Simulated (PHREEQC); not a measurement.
Na2SO4 is added in steps, without added water, to 1 kg of water holding 79 mmol/kgw HF, 4.8 mmol/kgw CsF, 0.14 mmol/kgw H2SiF6 and 0.072 mmol/kgw H2SO4, at 25 °C. Oxygen is held at 0.21 atm. CO2 from the air is kept out. Solids allowed: SiO2(a), Mirabilite. Others were left out.

Base run: PHREEQC, ion-association model, wateq4f.dat. Each further column changes one thing. The table gives HSO4- (mol/kgw).

```
Na2SO4 added (mol)     base  H2SO4 replaced by K2SO4 at the same molality  temperature from 25 to 75 °C  0.029 mol/kgw HBr added  no solid may form
------------------  -------  --------------------------------------------  ----------------------------  -----------------------  -----------------
0                   1.91e-5                                       1.90e-5                       3.24e-5                        ?            1.91e-5
0.01063             0.00214                                       0.00212                       0.00341                  0.00532            0.00214
0.01594             0.00291                                       0.00289                       0.00455                        ?            0.00291
0.02656             0.00418                                       0.00416                       0.00633                   0.0106            0.00418
0.03188             0.00472                                       0.00469                       0.00706                   0.0119            0.00472
0.0425              0.00568                                       0.00564                             ?                   0.0141            0.00568
0.05312             0.00651                                       0.00647                             ?                   0.0159            0.00651
0.05844             0.00688                                       0.00684                       0.00986                   0.0167            0.00688
0.06906             0.00758                                       0.00754                        0.0107                   0.0180            0.00758
0.07437             0.00791                                       0.00786                        0.0111                        ?            0.00791
0.085               0.00851                                       0.00847                        0.0119                   0.0197            0.00851
```

Q: Some entries are withheld; supply them.

A: 
- 0, 0.029 mol/kgw HBr added: 4.22e-5
- 0.01594, 0.029 mol/kgw HBr added: 0.00737
- 0.0425, temperature from 25 to 75 °C: 0.00832
- 0.05312, temperature from 25 to 75 °C: 0.00938
- 0.07437, 0.029 mol/kgw HBr added: 0.0186

wateq4f.dat counts part of the HF as a dimer, H2F2, which phreeqc.dat doesn't know; its constant is uncertain. SiF6-2 is the database's only silicon fluoride. Constants without temperature data keep their 25 °C values here.
